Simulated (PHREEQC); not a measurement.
BaCl2 is added in steps, without added water, to 1 kg of water holding 15 mmol/kgw H2SO4 and 0.094 mmol/kgw MnSO4, at 25 °C. No oxygen is let in. No CO2 enters from the air. Only these solids could form: Barite, Pyrochroite.

Base run: PHREEQC, ion-association model, phreeqc.dat. Each further column changes one thing. The table gives pH.

| BaCl2 added (mol) | base | MnSO4 from 9.4e-05 to 0.00094 mol/kgw | H2SO4 from 0.015 to 0.0165 mol/kgw | H2SO4 left out | no solid may form |
|---|---|---|---|---|---|
| 0 | 1.72 | 1.72 | 1.68 | 6.96 | 1.72 |
| 0.001875 | 1.70 | 1.71 | 1.67 | 6.96 | 1.71 |
| 0.00375 | 1.68 | 1.69 | 1.65 | 6.96 | 1.70 |
| 0.005625 | 1.67 | 1.67 | 1.63 | 6.96 | 1.70 |
| 0.0075 | 1.65 | 1.66 | 1.62 | 6.96 | 1.69 |
| 0.009375 | 1.63 | 1.64 | 1.60 | 6.96 | 1.69 |
| 0.01125 | 1.62 | 1.62 | 1.59 | 6.96 | 1.69 |
| 0.01312 | 1.60 | 1.61 | 1.57 | 6.96 | 1.68 |
| 0.015 | 1.58 | 1.59 | 1.55 | 6.96 | 1.68 |

 In at least one series the solution becomes supersaturated in solids that the run did not let form, among them Barite.
